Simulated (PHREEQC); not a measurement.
Part of a PHREEQC output (ion-association model, phreeqc.dat) (species under 1e-09 mol/kgw left out):

```
Initial solution 1.

-----------------------------Solution composition------------------------------

	Elements           Molality       Moles

	N(-3)             6.900e-02   6.900e-02
	S(6)              6.900e-02   6.900e-02

----------------------------Description of solution----------------------------

                                       pH  =   1.642      Charge balance
                                       pe  =   4.000
    Specific Conductance (µS/cm,  51°C)  = 26411
                        Density (g/cm³)  =   0.99197
                               Volume (L)  =   1.01610
                        Activity of water  =   0.997
                 Ionic strength (mol/kgw)  =   1.135e-01
                       Mass of water (kg)  =   1.000e+00
                 Total alkalinity (eq/kg)  =  -6.900e-02
                       Temperature (°C)  =  51.00
                  Electrical balance (eq)  =  -4.543e-13
 Percent error, 100*(Cat-|An|)/(Cat+|An|)  =  -0.00
                               Iterations  =   9
                                  Total H  = 1.113574e+02
                                  Total O  = 5.578222e+01

----------------------------Distribution of species----------------------------

                                               Log       Log       Log    mole V
   Species          Molality    Activity  Molality  Activity     Gamma  cm³/mol

   H+              2.806e-02   2.282e-02    -1.552    -1.642    -0.090      0.00
   H2O             5.551e+01   9.973e-01     1.744    -0.001     0.000     18.24
N(-3)         6.900e-02
   NH4+            6.316e-02   4.566e-02    -1.200    -1.340    -0.141     18.55
   NH4SO4-         5.836e-03   4.460e-03    -2.234    -2.351    -0.117     43.52
   NH3             5.980e-09   6.139e-09    -8.223    -8.212     0.011     24.87
S(6)          6.900e-02
   HSO4-           4.094e-02   3.129e-02    -1.388    -1.505    -0.117     41.63
   SO4-2           2.223e-02   7.583e-03    -1.653    -2.120    -0.467     17.54
   NH4SO4-         5.836e-03   4.460e-03    -2.234    -2.351    -0.117     43.52

------------------------------Saturation indices-------------------------------

  Phase               SI** log IAP   log K(324 K,   1 atm)

  H2(g)           -11.40    -14.54   -3.14  H2
  H2O(g)           -0.90     -0.00    0.89  H2O
  NH3(g)           -9.52     -8.21    1.31  NH3
  O2(g)           -52.56    -55.59   -3.03  O2

**For a gas, SI = log10(fugacity). Fugacity = pressure * phi / 1 atm.
  For ideal gases, phi = 1.
```

Task: What share of the S does its main species hold, and what mean charge does dissolved S carry?

Result: HSO4- holds 59 % of the S; over all its species the charge per S is -1.32.

This is a speciation only: nothing precipitates in the calculation. Species that the database lacks are ignored. Away from 25 °C the constants follow the database's enthalpies or fits; those with neither stay at their 25 °C values. Rows of some solids may be left out of the saturation table. The pe isn't typed and stays at its default of 4, so the indices of metals, sulfur and redox gases mean little. The printed conductance leaves out ions that have no diffusion coefficient in the database. Solids whose constants lack an enthalpy keep their 25 °C log K in the table.
